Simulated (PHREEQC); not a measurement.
A solution holds 0.0017 mol/kgw HF, 9.7e-05 mol/kgw NH4HF2, 0.0015 mol/kgw H2SiF6 and 7.1e-05 mol/kgw H3PO4, at 20 °C. Closed to the air; pH follows from the charge balance.

Equilibrium calculation in PHREEQC: ion-association model, phreeqc.dat.

Each row changes one thing in this solution. No solid was allowed to form.

```
case                                       pH  ionic strength (mol/kgw)  HF (mol/kgw)  F- (mol/kgw)  H4SiO4 (mol/kgw)  H2PO4- (mol/kgw)  SI of Chalcedony (SiO2)
---------------------------------------  ----  ------------------------  ------------  ------------  ----------------  ----------------  -----------------------
as made                                  2.52                   0.00465       0.00230      0.000599          0.000169           5.11e-5                    -0.16
HF left out                              2.58                   0.00400       0.00187      0.000561          0.000374           5.31e-5                    +0.18
diluted 2-fold with water                2.78                   0.00233       0.00156      0.000720          0.000224           2.91e-5                    -0.04
0.00011 mol/kgw Na2B4O7 added            2.55                   0.00460       0.00212      0.000588          0.000233           5.20e-5                    -0.02
diluted 100-fold with water              4.02                   9.72e-5       1.24e-5       9.65e-5           1.50e-5           7.00e-7                    -1.21
NH4HF2 from 9.7e-05 to 9.7e-06 mol/kgw   2.52                   0.00457       0.00226      0.000582          0.000189           5.10e-5                    -0.11
diluted 10-fold with water               3.23                  0.000616      0.000473      0.000603          0.000148           6.58e-6                    -0.22
8.9e-05 mol/kgw NaHCO3 added             2.53                   0.00466       0.00228      0.000609          0.000168           5.15e-5                    -0.16
NH4HF2 from 9.7e-05 to 4.85e-05 mol/kgw  2.52                   0.00461       0.00228      0.000589          0.000180           5.10e-5                    -0.13
```

Some of these states are supersaturated (in Quartz (slow to form), Chalcedony (slow to form), for instance). SiF6-2 is the database's only silicon fluoride. Real BF4- forms and hydrolyses slowly; the run takes it at equilibrium.
